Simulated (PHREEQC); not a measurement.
Synthetic water in mg/L, 25 °C, pH 6.41, pe 11.3:

| constituent | mg/L |
|---|---|
| Na | 2.32 |
| K | 67.6 |
| Ca | 60.3 |
| Mg | 20 |
| Cl | 110 |
| S(6) as SO4 | 110 |
| Alkalinity as HCO3 | 62.9 |
| Si as SiO2 | 0.411 |
| Ni | 0.174 |
| Ba | 1.49 |
| B | 0.812 |

Valence states are taken as typed.

The numbers come from PHREEQC with the ion-association model, wateq4f.dat.

Precipitation was switched off in this run.

Question: What ionic strength does the model give?

Answer: ionic strength 0.00912 mol/kgw.

Question: In which forms is Mg present?

Answer: Mg+2 90 %, MgSO4 9.2 %, MgHCO3+ 0.7 % of the Mg.

Examples of supersaturated solids here: Barite. Others may be too. The database's nickel carbonate constants are estimates that later reviews lower a good deal.
